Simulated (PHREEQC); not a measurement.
Part of a PHREEQC output (ion-association model, phreeqc.dat) (species under 1e-09 mol/kgw left out):

```
Initial solution 1.

-----------------------------Solution composition------------------------------

	Elements           Molality       Moles

	Ca                4.800e-03   4.800e-03
	Fe(3)             9.400e-03   9.400e-03
	Li                6.200e-02   6.200e-02
	S(6)              2.751e-01   2.751e-01

----------------------------Description of solution----------------------------

                                       pH  =   0.759      Charge balance
                                       pe  =   4.000
    Specific Conductance (µS/cm,  25°C)  = 71946
                        Density (g/cm³)  =   1.01532
                               Volume (L)  =   1.01252
                        Activity of water  =   0.990
                 Ionic strength (mol/kgw)  =   3.512e-01
                       Mass of water (kg)  =   1.000e+00
                 Total alkalinity (eq/kg)  =  -4.692e-01
                       Temperature (°C)  =  25.00
                  Electrical balance (eq)  =   3.969e-12
 Percent error, 100*(Cat-|An|)/(Cat+|An|)  =   0.00
                               Iterations  =  15
                                  Total H  = 1.114628e+02
                                  Total O  = 5.660662e+01

----------------------------Distribution of species----------------------------

                                               Log       Log       Log    mole V
   Species          Molality    Activity  Molality  Activity     Gamma  cm³/mol

   H+              2.244e-01   1.743e-01    -0.649    -0.759    -0.110      0.00
   H2O             5.551e+01   9.905e-01     1.744    -0.004     0.000     18.07
Ca            4.800e-03
   Ca+2            2.211e-03   6.165e-04    -2.655    -3.210    -0.555    -17.00
   CaHSO4+         1.630e-03   1.191e-03    -2.788    -2.924    -0.136     (0)
   CaSO4           9.593e-04   1.040e-03    -3.018    -2.983     0.035      7.50
Fe(3)         9.400e-03
   FeHSO4+2        4.470e-03   1.277e-03    -2.350    -2.894    -0.544     (0)
   FeSO4+          3.893e-03   2.736e-03    -2.410    -2.563    -0.153     (0)
   Fe(SO4)2-       7.768e-04   5.679e-04    -3.110    -3.246    -0.136     (0)
   Fe+3            2.561e-04   2.630e-05    -3.592    -4.580    -0.988     (0)
   FeOH+2          3.956e-06   9.651e-07    -5.403    -6.015    -0.613     (0)
   Fe2(OH)2+4      3.766e-09   2.507e-11    -8.424   -10.601    -2.177     (0)
   Fe(OH)2+        2.550e-09   1.816e-09    -8.593    -8.741    -0.147     (0)
Li            6.200e-02
   Li+             5.946e-02   4.313e-02    -1.226    -1.365    -0.139     -0.90
   LiSO4-          2.542e-03   1.786e-03    -2.595    -2.748    -0.153     (0)
S(6)          2.751e-01
   HSO4-           2.199e-01   1.608e-01    -0.658    -0.794    -0.136     40.78
   SO4-2           4.016e-02   9.488e-03    -1.396    -2.023    -0.627     16.63
   FeHSO4+2        4.470e-03   1.277e-03    -2.350    -2.894    -0.544     (0)
   FeSO4+          3.893e-03   2.736e-03    -2.410    -2.563    -0.153     (0)
   LiSO4-          2.542e-03   1.786e-03    -2.595    -2.748    -0.153     (0)
   CaHSO4+         1.630e-03   1.191e-03    -2.788    -2.924    -0.136     (0)
   CaSO4           9.593e-04   1.040e-03    -3.018    -2.983     0.035      7.50
   Fe(SO4)2-       7.768e-04   5.679e-04    -3.110    -3.246    -0.136     (0)

------------------------------Saturation indices-------------------------------

  Phase               SI** log IAP   log K(298 K,   1 atm)

  Fe(OH)3(a)       -7.21     -2.32    4.89  Fe(OH)3
  Goethite         -1.31     -2.31   -1.00  FeOOH
  Gypsum           -0.66     -5.24   -4.58  CaSO4:2H2O
  H2(g)            -9.57    -12.67   -3.10  H2
  H2O(g)           -1.51     -0.00    1.50  H2O
  Hematite         -0.61     -4.62   -4.01  Fe2O3
  O2(g)           -64.16    -67.05   -2.89  O2

**For a gas, SI = log10(fugacity). Fugacity = pressure * phi / 1 atm.
  For ideal gases, phi = 1.
```

Q: What share of the Fe does its main species hold, and what mean charge does dissolved Fe carry?

A: FeHSO4+2 holds 48 % of the Fe; over all its species the charge per Fe is 1.37.

This is a speciation only: nothing precipitates in the calculation. Rows of some solids may be left out of the saturation table. The pe isn't typed and stays at its default of 4, so the indices of metals, sulfur and redox gases mean little. The printed conductance leaves out ions that have no diffusion coefficient in the database.
